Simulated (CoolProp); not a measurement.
The fluid at 293.15 K and 1.2 MPa is throttled through a valve to 0.75 MPa with no heat exchange. The same conditions are run with several fluids, on thermodynamics alone (safety and materials aside).

Values from CoolProp's reference Helmholtz-energy equation of state of each fluid (C3F8 (R218): Lemmon 2006; R236EA: Rui 2013; 1-butene: Lemmon 2005; R11: Jacobsen 1992; trans-2-butene: Lemmon 2005).

```tsv
fluid	temperature change (K)	final phase	final density (kg/m³)
C3F8 (R218)	-0.3	two-phase, vapour fraction 0.003	1280
R236EA	+0.1	liquid	1440
1-butene	+0.1	liquid	595
R11	+0.2	liquid	1490
trans-2-butene	+0.1	liquid	605
```
